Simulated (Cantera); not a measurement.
Standard-state values (1 bar) from the NASA 1993 polynomials, evaluated with Cantera. Values are per mole of reaction as written; species without (g) are pure solids or liquids, kept so even where they would boil at 1 bar.

H2O(g) + TiO(g) → Ti + H2O2(g)

```csv
T (K),ΔH° (kJ),ΔS° (J/K),ΔG° (kJ),log10 K,condensed phases
300,51.1,-157.0,98.2,-17.10,Ti(α)
1273,?,?,?,?,Ti(β)
1298,66.9,-139.2,247.5,-9.96,Ti(β)
1323,?,?,?,?,Ti(β)
1348,67.6,-138.6,254.5,-9.86,Ti(β)
1373,67.9,-138.4,257.9,-9.81,Ti(β)
1398,?,?,?,?,Ti(β)
```

Q: What belongs in the gaps?

A: 
- 1273, ΔH° (kJ): 66.5
- 1273, ΔS° (J/K): -139.4
- 1273, ΔG° (kJ): 244.0
- 1273, log10 K: -10.01
- 1323, ΔH° (kJ): 67.2
- 1323, ΔS° (J/K): -138.9
- 1323, ΔG° (kJ): 251.0
- 1323, log10 K: -9.91
- 1398, ΔH° (kJ): 68.3
- 1398, ΔS° (J/K): -138.1
- 1398, ΔG° (kJ): 261.4
- 1398, log10 K: -9.77
